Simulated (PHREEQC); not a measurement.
PHREEQC input (ion-association model, phreeqc.dat):

```
SOLUTION 1
  temp 25
  units mmol/kgw
  pH 7 charge
  F 43.2
  N(-3) 41
  Cl 4.1
END
```

Output (species under 1e-10 mol/kgw left out):

```
Initial solution 1.

-----------------------------Solution composition------------------------------

	Elements           Molality       Moles

	Cl                4.100e-03   4.100e-03
	F                 4.320e-02   4.320e-02
	N(-3)             4.100e-02   4.100e-02

----------------------------Description of solution----------------------------

                                       pH  =   3.915      Charge balance
                                       pe  =   4.000
    Specific Conductance (µS/cm,  25°C)  = 4749
                        Density (g/cm³)  =   0.99790
                               Volume (L)  =   1.00382
                        Activity of water  =   0.999
                 Ionic strength (mol/kgw)  =   4.114e-02
                       Mass of water (kg)  =   1.000e+00
                 Total alkalinity (eq/kg)  =  -6.300e-03
                       Temperature (°C)  =  25.00
                  Electrical balance (eq)  =  -2.352e-12
 Percent error, 100*(Cat-|An|)/(Cat+|An|)  =  -0.00
                               Iterations  =   8
                                  Total H  = 1.111827e+02
                                  Total O  = 5.550622e+01

----------------------------Distribution of species----------------------------

                                               Log       Log       Log    mole V
   Species          Molality    Activity  Molality  Activity     Gamma  cm³/mol

   H+              1.412e-04   1.217e-04    -3.850    -3.915    -0.065      0.00
   OH-             1.008e-10   8.308e-11    -9.997   -10.081    -0.084     -3.90
   H2O             5.551e+01   9.985e-01     1.744    -0.001     0.000     18.07
Cl            4.100e-03
   Cl-             4.100e-03   3.390e-03    -2.387    -2.470    -0.083     18.23
F             4.320e-02
   F-              3.629e-02   2.991e-02    -1.440    -1.524    -0.084     -1.15
   HF              5.406e-03   5.458e-03    -2.267    -2.263     0.004     12.50
   HF2-            7.526e-04   6.264e-04    -3.123    -3.203    -0.080     22.22
N(-3)         4.100e-02
   NH4+            4.100e-02   3.343e-02    -1.387    -1.476    -0.089     18.10
   NH3             1.551e-07   1.566e-07    -6.809    -6.805     0.004     24.42

------------------------------Saturation indices-------------------------------

  Phase               SI** log IAP   log K(298 K,   1 atm)

  H2(g)           -15.88    -18.98   -3.10  H2
  H2O(g)           -1.50     -0.00    1.50  H2O
  NH3(g)           -8.60     -6.81    1.80  NH3
  O2(g)           -51.53    -54.42   -2.89  O2

**For a gas, SI = log10(fugacity). Fugacity = pressure * phi / 1 atm.
  For ideal gases, phi = 1.
```

This is a speciation only: nothing precipitates in the calculation. Species that the database lacks are ignored. Rows of some solids may be left out of the saturation table. The pe isn't typed and stays at its default of 4, so the indices of metals, sulfur and redox gases mean little.
